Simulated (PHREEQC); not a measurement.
H3BO3 is added in steps, without added water, to 1 kg of water holding 0.038 mol HF, 8.4e-05 mol (CH3)4NF and 0.057 mol H2SiF6, at 25 °C. Oxygen alone is held at its pressure in air (log pO2 = -0.68). CO2 from the air is kept out. The run lets Quartz precipitate or redissolve, and no other solid.

Base run: PHREEQC, ion-association model, wateq4f.dat. Each further column changes one thing. The table gives HF (mol/kgw).

| H3BO3 added (mol) | base | HF from 0.038 to 0.076 mol/kgw | H2SiF6 replaced by HBF4 at the same molality | diluted 10-fold with water | no solid may form |
|---|---|---|---|---|---|
| 0 | 0.0321 | 0.0574 | 0.0326 | 0.00532 | 0.0321 |
| 0.1267 | 0.00769 | 0.00853 | 0.00486 | 0.00192 | 0.00524 |
| 0.2533 | 0.00527 | 0.00558 | 0.00404 | 0.00159 | 0.00456 |
| 0.38 | 0.00454 | 0.00478 | 0.00363 | 0.00143 | 0.00418 |
| 0.5067 | 0.00414 | 0.00434 | 0.00336 | 0.00132 | 0.00391 |
| 0.6333 | 0.00386 | 0.00404 | 0.00317 | 0.00124 | 0.00370 |
| 0.76 | 0.00365 | 0.00382 | 0.00302 | 0.00118 | 0.00354 |

(CH3)4N+ isn't in the database: it is added as a free cation with an ion size of 4 Å. SiF6-2 is the database's only silicon fluoride. Real BF4- forms and hydrolyses slowly; the run takes it at equilibrium. In at least one series the solution becomes supersaturated in solids that the run did not let form, among them Quartz.
